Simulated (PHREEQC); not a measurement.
PHREEQC input (ion-association model, phreeqc.dat):

```
SOLUTION 1
  temp 45
  units mol/kgw
  pH 7 charge
  B 0.089
  F 0.00011
  Na 0.00011
END
```

Output:

```
Initial solution 1.

-----------------------------Solution composition------------------------------

	Elements           Molality       Moles

	B                 8.900e-02   8.900e-02
	F                 1.100e-04   1.100e-04
	Na                1.100e-04   1.100e-04

----------------------------Description of solution----------------------------

                                       pH  =   5.122      Charge balance
                                       pe  =   4.000
    Specific Conductance (µS/cm,  45°C)  = 20
                        Density (g/cm³)  =   0.99213
                               Volume (L)  =   1.01349
                        Activity of water  =   0.998
                 Ionic strength (mol/kgw)  =   1.176e-04
                       Mass of water (kg)  =   1.000e+00
                 Total alkalinity (eq/kg)  =  -1.445e-13
                       Temperature (°C)  =  45.00
                  Electrical balance (eq)  =   1.899e-13
 Percent error, 100*(Cat-|An|)/(Cat+|An|)  =   0.00
                               Iterations  =   7
                                  Total H  = 1.112794e+02
                                  Total O  = 5.577322e+01

----------------------------Distribution of species----------------------------

                                               Log       Log       Log    mole V
   Species          Molality    Activity  Molality  Activity     Gamma  cm³/mol

   H+              7.646e-06   7.549e-06    -5.117    -5.122    -0.006      0.00
   OH-             5.406e-09   5.336e-09    -8.267    -8.273    -0.006     -3.80
   H2O             5.551e+01   9.985e-01     1.744    -0.001     0.000     18.19
B             8.900e-02
   H3BO3           8.899e-02   8.899e-02    -1.051    -1.051     0.000     40.43
   H2BO3-          9.675e-06   9.550e-06    -5.014    -5.020    -0.006     (0)
   BF(OH)3-        4.447e-06   4.389e-06    -5.352    -5.358    -0.006     (0)
   BF2(OH)2-       3.579e-07   3.532e-07    -6.446    -6.452    -0.006     (0)
   BF3OH-          2.144e-10   2.116e-10    -9.669    -9.675    -0.006     (0)
   BF4-            6.559e-13   6.474e-13   -12.183   -12.189    -0.006     (0)
F             1.100e-04
   F-              1.032e-04   1.018e-04    -3.987    -3.992    -0.006     -1.43
   BF(OH)3-        4.447e-06   4.389e-06    -5.352    -5.358    -0.006     (0)
   HF              1.676e-06   1.676e-06    -5.776    -5.776     0.000     13.21
   BF2(OH)2-       3.579e-07   3.532e-07    -6.446    -6.452    -0.006     (0)
   NaF             6.361e-09   6.361e-09    -8.196    -8.196     0.000      7.85
   HF2-            7.393e-10   7.297e-10    -9.131    -9.137    -0.006     22.56
   BF3OH-          2.144e-10   2.116e-10    -9.669    -9.675    -0.006     (0)
   BF4-            6.559e-13   6.474e-13   -12.183   -12.189    -0.006     (0)
H(0)          6.695e-22
   H2              3.347e-22   3.347e-22   -21.475   -21.475     0.000     28.59
Na            1.100e-04
   Na+             1.100e-04   1.086e-04    -3.959    -3.964    -0.006     -0.70
   NaF             6.361e-09   6.361e-09    -8.196    -8.196     0.000      7.85
   NaOH            5.793e-23   5.793e-23   -22.237   -22.237     0.000     (0)
O(0)          0.000e+00
   O2              0.000e+00   0.000e+00   -43.382   -43.382     0.000     31.67

------------------------------Saturation indices-------------------------------

  Phase               SI** log IAP   log K(318 K,   1 atm)

  H2(g)           -18.34    -21.48   -3.13  H2
  H2O(g)           -1.03     -0.00    1.03  H2O
  O2(g)           -40.37    -43.38   -3.01  O2

**For a gas, SI = log10(fugacity). Fugacity = pressure * phi / 1 atm.
  For ideal gases, phi = 1.
```

This is a speciation only: nothing precipitates in the calculation. Constants without temperature data keep their 25 °C values here. Real BF4- forms and hydrolyses slowly; the run takes it at equilibrium. Rows of some solids may be left out of the saturation table. The pe isn't typed and stays at its default of 4, so the indices of metals, sulfur and redox gases mean little. The printed conductance leaves out ions that have no diffusion coefficient in the database. Solids whose constants lack an enthalpy keep their 25 °C log K in the table.
